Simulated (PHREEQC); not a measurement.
## Acid mine or pickling water (model solution)

A made-up water analysis in mmol/kgw, 35 °C, pH 2.56, pe 12.9: Na 3.1; K 0.147; Ca 0.747; Mg 0.152; Cl 1.8; S(6) 4.46; N(5) 0.0218.

Cl is adjusted to close the charge balance.
Valence states are taken as typed.

Equilibrium calculation in PHREEQC: acid-base model without metal-ligand complexes, wateq4f.dat.

Q: Give the saturation index SI = log(IAP/K) of Epsomite (MgSO4:7H2O), Gypsum (CaSO4:2H2O), before anything precipitates. Which could form?

A: Epsomite -4.58; Gypsum -1.37. All of them are undersaturated. (pH 2.56.)
